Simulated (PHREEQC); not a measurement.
Part of a PHREEQC output (ion-association model, phreeqc.dat) (species under 1e-09 mol/kgw left out):

```
Initial solution 1.

-----------------------------Solution composition------------------------------

	Elements           Molality       Moles

	Cl                2.400e-01   2.400e-01
	K                 2.400e-01   2.400e-01
	Na                4.920e-02   4.920e-02
	P                 4.600e-02   4.600e-02
	S(6)              1.600e-03   1.600e-03

----------------------------Description of solution----------------------------

                                       pH  =   4.408      Charge balance
                                       pe  =   4.000
    Specific Conductance (µS/cm,  25°C)  = 30403
                        Density (g/cm³)  =   1.01227
                               Volume (L)  =   1.01123
                        Activity of water  =   0.990
                 Ionic strength (mol/kgw)  =   2.900e-01
                       Mass of water (kg)  =   1.000e+00
                 Total alkalinity (eq/kg)  =  -3.729e-16
                       Temperature (°C)  =  25.00
                  Electrical balance (eq)  =   2.356e-15
 Percent error, 100*(Cat-|An|)/(Cat+|An|)  =   0.00
                               Iterations  =  12
                                  Total H  = 1.111044e+02
                                  Total O  = 5.569662e+01

----------------------------Distribution of species----------------------------

                                               Log       Log       Log    mole V
   Species          Molality    Activity  Molality  Activity     Gamma  cm³/mol

   H+              4.988e-05   3.908e-05    -4.302    -4.408    -0.106      0.00
   H2O             5.551e+01   9.902e-01     1.744    -0.004     0.000     18.07
Cl            2.400e-01
   Cl-             2.400e-01   1.652e-01    -0.620    -0.782    -0.162     18.54
K             2.400e-01
   K+              2.395e-01   1.637e-01    -0.621    -0.786    -0.165      9.42
   KSO4-           4.404e-04   3.187e-04    -3.356    -3.497    -0.140     34.58
   KHPO4-          2.312e-05   1.673e-05    -4.636    -4.776    -0.140     38.92
Na            4.920e-02
   Na+             4.913e-02   3.594e-02    -1.309    -1.444    -0.136     -0.82
   NaSO4-          6.896e-05   4.990e-05    -4.161    -4.302    -0.140     18.43
   NaHPO4-         5.076e-06   3.673e-06    -5.294    -5.435    -0.140     54.24
P             4.600e-02
   H2PO4-          4.559e-02   3.299e-02    -1.341    -1.482    -0.140     34.01
   HPO4-2          2.007e-04   5.242e-05    -3.698    -4.280    -0.583      8.62
   H3PO4           1.776e-04   1.898e-04    -3.751    -3.722     0.029     47.41
   KHPO4-          2.312e-05   1.673e-05    -4.636    -4.776    -0.140     38.92
   NaHPO4-         5.076e-06   3.673e-06    -5.294    -5.435    -0.140     54.24
S(6)          1.600e-03
   SO4-2           1.089e-03   2.770e-04    -2.963    -3.557    -0.595     16.43
   KSO4-           4.404e-04   3.187e-04    -3.356    -3.497    -0.140     34.58
   NaSO4-          6.896e-05   4.990e-05    -4.161    -4.302    -0.140     18.43
   HSO4-           1.433e-06   1.053e-06    -5.844    -5.978    -0.134     40.73

------------------------------Saturation indices-------------------------------

  Phase               SI** log IAP   log K(298 K,   1 atm)

  H2(g)           -16.87    -19.97   -3.10  H2
  H2O(g)           -1.51     -0.00    1.50  H2O
  Halite           -3.80     -2.23    1.57  NaCl
  O2(g)           -49.56    -52.46   -2.89  O2
  Sylvite          -2.47     -1.57    0.90  KCl

**For a gas, SI = log10(fugacity). Fugacity = pressure * phi / 1 atm.
  For ideal gases, phi = 1.
```

**Question.** What share of the S does its main species hold, and what mean charge does dissolved S carry?

**Answer.** SO4-2 holds 68 % of the S; over all its species the charge per S is -1.68.

No solid was allowed to form. Rows of some solids may be left out of the saturation table. The pe isn't typed and stays at its default of 4, so the indices of metals, sulfur and redox gases mean little.
